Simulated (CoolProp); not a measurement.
R1234ze(E) at 293.15 K and 4.91 MPa flows at 1.8 m/s in a round tube of 1 mm bore and 1.5 µm roughness, fully developed (64/Re and Nu = 3.66 if laminar; Colebrook and Gnielinski if turbulent). Each further row changes one setting.

Values from CoolProp's reference Helmholtz-energy equation of state, Thol 2016.

```csv
case,Reynolds number,Darcy friction factor,pressure drop (Pa/m),heat-transfer coefficient (W/(m² K)),mass flow (kg/h)
as stated,9930,0.0331,64400,5050,6.10
velocity 3.6 m/s,19900,0.0289,225000,9640,12.2
diameter 2 mm,19900,0.0275,26700,4640,24.4
```

Viscosity comes from a separate model (Bell 2016), an estimate that may be off by 10 % or more. Thermal conductivity comes from a separate model (Perkins 2011).
